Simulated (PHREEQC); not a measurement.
KOH is added in steps, without added water, to 1 kg of water holding 0.0059 mol/kgw Fe2(SO4)3, at 8.2 °C. Oxygen alone is held at its pressure in air (log pO2 = -0.68). CO2 from the air is kept out. Only these solids could form: Goethite, Jarosite-K.

Base run: PHREEQC, ion-association model, phreeqc.dat. Each further column changes one thing. The table gives HSO4- (mol/kgw).

```
KOH added (mol)      base  Debye-Hückel limiting law  metal-ligand complexes left out  all activity coefficients set to 1
---------------  --------  -------------------------  -------------------------------  ----------------------------------
0                 0.00855                    0.00763                          0.00875                              0.0108
0.00475           0.00782                          …                          0.00800                              0.0100
0.0095            0.00697                    0.00610                          0.00713                             0.00912
0.01425           0.00601                          …                                …                             0.00802
0.019             0.00491                          …                          0.00504                             0.00668
0.02375           0.00368                          …                          0.00379                             0.00509
0.0285            0.00229                    0.00191                          0.00237                             0.00323
0.03325          0.000749                   0.000616                         0.000778                             0.00107
0.038            7.53e-13                   6.52e-13                         8.12e-13                            9.97e-13
```

Problem. Fill in the missing entries.

Solution. 
- 0.00475, Debye-Hückel limiting law: 0.00691
- 0.01425, Debye-Hückel limiting law: 0.00520
- 0.01425, metal-ligand complexes left out: 0.00616
- 0.019, Debye-Hückel limiting law: 0.00420
- 0.02375, Debye-Hückel limiting law: 0.00310

Constants without temperature data keep their 25 °C values here.
